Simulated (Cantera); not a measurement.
**c-C4F8 (fluorocarbon and chlorocarbon gases)**

Input: 1 mol c-C4F8, at 37.0 mbar.

Equilibrium computed with Cantera from the NASA thermochemical tables; the gas is ideal and each condensed phase is pure. Candidate condensed phases: C; 13 gas species. The feed counts by its element totals alone. Condensed phases not in the tables: fluorocarbon polymer. Gases not in the tables: C2F6 and larger saturated fluorocarbons. The numbers say what is thermodynamically allowed, not how fast it happens.

From 825 K to 1875 K the condensed part is C(graphite). The main C-bearing gas is CF4 throughout.

| T (K) | log p CF4 | log p CF2 | log p F | log p CF3 | log p CF | log p C2F4 | log p C2F2 | n C(graphite) |
|---|---|---|---|---|---|---|---|---|
| 825 | -1.43 | -13.12 | <-13 | -12.08 | <-13 | <-13 | <-13 | 2.00 |
| 975 | -1.43 | -10.36 | -11.99 | -9.85 | <-13 | <-13 | <-13 | 2.00 |
| 1125 | -1.43 | -8.34 | -9.73 | -8.22 | <-13 | -12.28 | <-13 | 2.00 |
| 1275 | -1.43 | -6.81 | -8.01 | -6.97 | -12.83 | -10.77 | <-13 | 2.00 |
| 1425 | -1.43 | -5.60 | -6.64 | -5.99 | -10.74 | -9.57 | -12.90 | 2.00 |
| 1575 | -1.43 | -4.62 | -5.54 | -5.20 | -9.04 | -8.61 | -11.19 | 2.00 |
| 1725 | -1.43 | -3.82 | -4.63 | -4.55 | -7.65 | -7.81 | -9.79 | 2.00 |
| 1875 | -1.44 | -3.15 | -3.86 | -4.01 | -6.48 | -7.15 | -8.61 | 1.98 |
log p: log10 of the partial pressure in bar; n: condensed amount in mol.
